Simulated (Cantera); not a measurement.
**Ignition delay**

Mixture: 11.3 % C₂H₄, 16.1 % O₂, 72.6 % N₂, equivalence ratio 2.1, at 7500 Torr, adiabatic and at constant volume. Ignition delay is the time to a rise of 400 K.

Cantera simulation using GRI-Mech 3.0 (53 species, 325 reactions); the numbers are that mechanism's predictions, not measurements. GRI-Mech 3.0 was tuned for natural gas; its chemistry of ethylene as a main component is partial and can be far from experiment.

```
T0 (K)  delay (ms)
------  ----------
1125          6.27
1175          1.87
1225         0.531
1275         0.162
1325        0.0562
1375        0.0222
1425        0.0105
1475       0.00610
1525       0.00408
```

- apparent activation energy between 1425 and 1525 K: 170 kJ/mol
